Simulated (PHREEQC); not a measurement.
Synthetic water in mg/L, 25 °C, pH 1.96, pe 12: Na 93.2; K 315; Ca 332; Mg 17; Cl 194; S(6) as SO4 2290; Sr 4.77; Li 0.789; O(0) (dissolved oxygen) 8.32; N(5) as NO3 10.6.

Valence states are taken as typed.

Equilibrium calculation in PHREEQC: ion-association model, phreeqc.dat.

Each row changes one thing in this solution. This is a speciation only: nothing precipitates in the calculation.

```csv
case,ionic strength (mol/kgw),SO4-2 (mol/kgw),K+ (mol/kgw),HSO4- (mol/kgw),Ca+2 (mol/kgw),CaSO4 (mol/kgw),SI of Gypsum (CaSO4:2H2O),SI of Celestite (SrSO4)
as made,0.0571,0.0129,0.00777,0.00752,0.00554,0.00254,-0.26,-0.36
Na from 93.2 to 186 mg/L,0.0592,0.0129,0.00778,0.00746,0.00558,0.00251,-0.26,-0.37
all concentrations times 2 at the same typed pH,0.105,0.0260,0.0152,0.0131,0.00981,0.00627,+0.14,+0.03
temperature from 25 to 15 °C at the same typed pH,0.0587,0.0139,0.00780,0.00659,0.00555,0.00256,-0.22,-0.37
```

Complexes and solids missing from the database can't appear. Some of these states are supersaturated (in Gypsum, for instance).
